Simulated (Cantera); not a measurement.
Source: NASA polynomial tables (part measured, part estimated), evaluated in Cantera. Values are per mole of reaction as written; species without (g) are pure solids or liquids, kept so even where they would boil at 1 bar.

Task: Between 675 and 1275 K, where is each reaction favourable under standard conditions?
- TiCl2 + 2 HCl(g) ⇌ H2(g) + TiCl4(g)

Result: 
- TiCl2 + 2 HCl(g) ⇌ H2(g) + TiCl4(g): ΔG° is -79 kJ at 675 K and -90 kJ at 1275 K; it stays negative (K > 1). ΔH° is -71 kJ and ΔS° 15 J/K at 1275 K.
